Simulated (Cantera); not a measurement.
Standard-state values (1 bar) from the NASA 1993 polynomials, evaluated with Cantera. Values are per mole of reaction as written; species without (g) are pure solids or liquids, kept so even where they would boil at 1 bar. VN, VO: taken at fixed stoichiometry.

Problem. Between 300 and 2250 K, where is each reaction favourable under standard conditions?
- N2(g) + 6 VO = 2 VN + 2 V2O3
- 7 O(g) + 2 VN = V2O3 + 2 NO2(g)

Solution. 
- N2(g) + 6 VO = 2 VN + 2 V2O3: ΔG° is -235 kJ at 300 K and 118 kJ at 2250 K; it changes sign between 300 and 1900 K. ΔH° is -620 kJ and ΔS° -328 J/K at 2250 K.
- 7 O(g) + 2 VN = V2O3 + 2 NO2(g): ΔG° is -2273 kJ at 300 K and -997 kJ at 2250 K; it stays negative (K > 1). ΔH° is -2472 kJ and ΔS° -656 J/K at 2250 K.
